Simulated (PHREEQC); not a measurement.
PHREEQC input (ion-association model, wateq4f.dat):

```
SOLUTION 1
  temp 25
  units mol/kgw
  pH 7 charge
  F 0.1698
  Cs 0.0018
  Si 0.024
  N(-3) 0.048
  S(6) 0.0074
END
```

Output (species under 1e-08 mol/kgw left out):

```
Initial solution 1.

-----------------------------Solution composition------------------------------

	Elements           Molality       Moles

	Cs                1.800e-03   1.800e-03
	F                 1.698e-01   1.698e-01
	N(-3)             4.800e-02   4.800e-02
	S(6)              7.400e-03   7.400e-03
	Si                2.400e-02   2.400e-02

----------------------------Description of solution----------------------------

                                       pH  =   1.975      Charge balance
                                       pe  =   4.000
                        Activity of water  =   0.998
                 Ionic strength (mol/kgw)  =   8.983e-02
                       Mass of water (kg)  =   1.000e+00
                 Total alkalinity (eq/kg)  =  -1.348e-01
                       Temperature (°C)  =  25.00
                  Electrical balance (eq)  =  -1.401e-14
 Percent error, 100*(Cat-|An|)/(Cat+|An|)  =  -0.00
                               Iterations  =  20
                                  Total H  = 1.112432e+02
                                  Total O  = 5.553582e+01

----------------------------Distribution of species----------------------------

                                               Log       Log       Log    mole V
   Species          Molality    Activity  Molality  Activity     Gamma  cm³/mol

   H+              1.277e-02   1.060e-02    -1.894    -1.975    -0.081      0.00
   H2O             5.551e+01   9.980e-01     1.744    -0.001     0.000     18.07
Cs            1.800e-03
   Cs+             1.800e-03   1.417e-03    -2.745    -2.849    -0.104     (0)
F             1.698e-01
   SiF6-2          2.400e-02   9.343e-03    -1.620    -2.030    -0.410     (0)
   HF              2.131e-02   2.175e-02    -1.671    -1.662     0.009     (0)
   F-              1.779e-03   1.369e-03    -2.750    -2.864    -0.114     (0)
   H2F2            1.208e-03   1.233e-03    -2.918    -2.909     0.009     (0)
   HF2-            1.485e-04   1.143e-04    -3.828    -3.942    -0.114     (0)
N(-3)         4.800e-02
   NH4+            4.701e-02   3.701e-02    -1.328    -1.432    -0.104     (0)
   NH4SO4-         9.907e-04   7.826e-04    -3.004    -3.106    -0.102     (0)
S(6)          7.400e-03
   SO4-2           4.251e-03   1.641e-03    -2.371    -2.785    -0.413     (0)
   HSO4-           2.158e-03   1.691e-03    -2.666    -2.772    -0.106     (0)
   NH4SO4-         9.907e-04   7.826e-04    -3.004    -3.106    -0.102     (0)
Si            2.400e-02
   SiF6-2          2.400e-02   9.343e-03    -1.620    -2.030    -0.410     (0)
   H4SiO4          7.229e-08   7.380e-08    -7.141    -7.132     0.009     (0)

------------------------------Saturation indices-------------------------------

  Phase               SI** log IAP   log K(298 K,   1 atm)

  Chalcedony       -3.58     -7.13   -3.55  SiO2
  Cristobalite     -3.54     -7.13   -3.59  SiO2
  H2(g)           -11.95    -15.10   -3.15  H2
  H2O(g)           -1.51     -0.00    1.51  H2O
  NH3(g)          -10.47     -8.70    1.77  NH3
  O2(g)           -59.29    -62.18   -2.89  O2
  Quartz           -3.15     -7.13   -3.98  SiO2
  Silicagel        -4.11     -7.13   -3.02  SiO2
  SiO2(a)          -4.42     -7.13   -2.71  SiO2

**For a gas, SI = log10(fugacity). Fugacity = pressure * phi / 1 atm.
  For ideal gases, phi = 1.
```

Precipitation was switched off in this run. SiF6-2 is the database's only silicon fluoride. Rows of some solids may be left out of the saturation table. The pe isn't typed and stays at its default of 4, so the indices of metals, sulfur and redox gases mean little.
